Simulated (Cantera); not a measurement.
Cantera run:

```python
import numpy as np
import cantera as ct

gas_names = """
    C CF CF2 CF3 CF4 CH CHF3 CH2 CH2F2 CH3 CH3F CH4 C2 C2F2 C2F4 C2H C2HF C2H2,acetylene C2H2,vinylidene
    C2H3,vinyl C2H4 C2H5 C2H6 C3 C3H3,propargyl C3H4,allene C3H4,propyne C3H4,cyclo- C3H5,allyl
    C3H6,propylene C3H6,cyclo- C3H7,n-propyl C3H7,i-propyl C3H8 C4 C4H2 C4H4,1,3-cyclo- C4H6,butadiene
    C4H6,2-butyne C4H6,cyclo- C4H8,1-butene C4H8,cis2-buten C4H8,tr2-butene C4H8,isobutene C4H8,cyclo-
    C4H9,n-butyl C4H9,i-butyl C4H9,s-butyl C4H9,t-butyl C4H10,isobutane C4H10,n-butane C5 C5H6,1,3cyclo-
    C5H8,cyclo- C5H10,1-pentene C5H10,cyclo- C5H11,pentyl C5H11,t-pentyl C5H12,n-pentane C5H12,i-pentane
    CH3C(CH3)2CH3 C6H2 C6H5,phenyl C6H6 C6H10,cyclo- C6H12,1-hexene C6H12,cyclo- C6H13,n-hexyl
    C7H7,benzyl C7H8 C7H14,1-heptene C7H15,n-heptyl C7H16,n-heptane C8H8,styrene C8H10,ethylbenz
    C8H16,1-octene C8H17,n-octyl C8H18,isooctane C8H18,n-octane C9H19,n-nonyl C10H8,naphthale
    C10H21,n-decyl C12H9,o-bipheny C12H10,bipheny F F2 H HF H2 H2F2 H3F3 H4F4 H5F5 H6F6 H7F7
""".split()
cond_names = """
    C(gr) C6H6(L) C7H8(L) C8H18(L),n-octa
""".split()


def load(file, names, dense=False):
    # The tables refer to 1 bar. Condensed volumes are neglected.
    table = {s.name: s for s in ct.Species.list_from_file(file)}
    out = []
    for n in names:
        d = dict(table[n].input_data)
        d["thermo"] = dict(d["thermo"], **{"reference-pressure": 1e5})
        if dense:
            d["equation-of-state"] = {"model": "constant-volume", "density": "1e6 g/cm^3"}
        out.append(ct.Species.from_dict(d))
    return out


gas = ct.Solution(thermo="ideal-gas", species=load("nasa_gas.yaml", gas_names))
cond = {s.name: ct.Solution(thermo="fixed-stoichiometry", species=[s], name=s.name)
        for s in load("nasa_condensed.yaml", cond_names, dense=True)}
atoms = {
    'c-C4F8': {'C': 4, 'F': 8},
    'CH4': {'C': 1, 'H': 4},
    'H2': {'H': 2},
}
top_T = {'C(gr)': 4500}  # K; cautious upper limits of use, not melting points


def equilibrate(T, P, feed):
    n = {}
    for name, mol in feed.items():
        for a, k in atoms[name].items():
            n[a] = n.get(a, 0.0) + k * mol
    gas.TPX = T, P, n
    mass = sum(n.values()) * gas.mean_molecular_weight
    gas.equilibrate("TP")
    valid = [c for c in cond.values() if c.min_temp <= T <= top_T.get(c.name, c.max_temp)]
    mix = ct.Mixture([(gas, mass / gas.mean_molecular_weight)] + [(c, 0.0) for c in valid])
    mix.T, mix.P = T, P
    mix.equilibrate("TP", solver="vcs", rtol=1e-11, max_steps=5000)
    return mix


results = []
feed = {'c-C4F8': 1, 'CH4': 0.013, 'H2': 0.74}  # mol
T = 1400  # K
for P in [1, 10, 100, 1000, 10000, 100000]:
    mix = equilibrate(T, P, feed)
    results.append((T, P, feed, dict(zip(mix.species_names, mix.species_moles))))
    x = sorted(zip(gas.X, gas.species_names), reverse=True)
    print(f"T = {T:g} K  P = {P:g} Pa  gas = {mix.phase_moles(0):.4g} mol")
    print("   x: " + "  ".join(f"{s} {v:.3e}" for v, s in x if v > 1e-05))
    print("   condensed (mol): " + ("  ".join(f"{mix.phase(i).name} {mix.phase_moles(i):.4g}"
          for i in range(1, mix.n_phases) if mix.phase_moles(i) > 1e-12) or "none"))
```

It prints:

```
T = 1400 K  P = 1 Pa  gas = 3.156 mol
   x: CF4 5.110e-01  HF 4.855e-01  CF2 1.947e-03  F 1.530e-03  CF3 9.189e-05
   condensed (mol): C(gr) 2.394
T = 1400 K  P = 10 Pa  gas = 3.151 mol
   x: CF4 5.128e-01  HF 4.862e-01  CF2 6.167e-04  F 2.724e-04  CF3 5.181e-05
   condensed (mol): C(gr) 2.395
T = 1400 K  P = 100 Pa  gas = 3.149 mol
   x: CF4 5.133e-01  HF 4.864e-01  CF2 1.951e-04  F 4.845e-05  CF3 2.916e-05
   condensed (mol): C(gr) 2.396
T = 1400 K  P = 1000 Pa  gas = 3.149 mol
   x: CF4 5.134e-01  HF 4.865e-01  CF2 6.170e-05  CF3 1.640e-05
   condensed (mol): C(gr) 2.396
T = 1400 K  P = 10000 Pa  gas = 3.149 mol
   x: CF4 5.135e-01  HF 4.865e-01  CF2 1.951e-05
   condensed (mol): C(gr) 2.396
T = 1400 K  P = 100000 Pa  gas = 3.149 mol
   x: CF4 5.135e-01  HF 4.865e-01  CHF3 1.199e-05
   condensed (mol): C(gr) 2.396
```

Method: chemical equilibrium by Gibbs-energy minimisation in Cantera with the NASA 1993 tables (ideal gas, pure condensed phases). The feed counts by its element totals alone. Gases not in the tables: C2F6 and larger saturated fluorocarbons.
